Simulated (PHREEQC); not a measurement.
Make-up at 20 °C: 0.018 mol CuCl2 and 0.00012 mol HBF4 per kg of water. Closed to the air; pH follows from the charge balance.

Model: ion-association model, wateq4f.dat, run in PHREEQC.

Task: Give the saturation index SI = log(IAP/K) of Tenorite (CuO), CuF2:2H2O (CuF2:2H2O), before anything precipitates. Which could form?

Result: Tenorite -2.89; CuF2:2H2O -4.75. All of them are undersaturated. (pH 3.50.)

Real BF4- forms and hydrolyses slowly; the run takes it at equilibrium.

A positive SI says that a solid can form, not how fast.
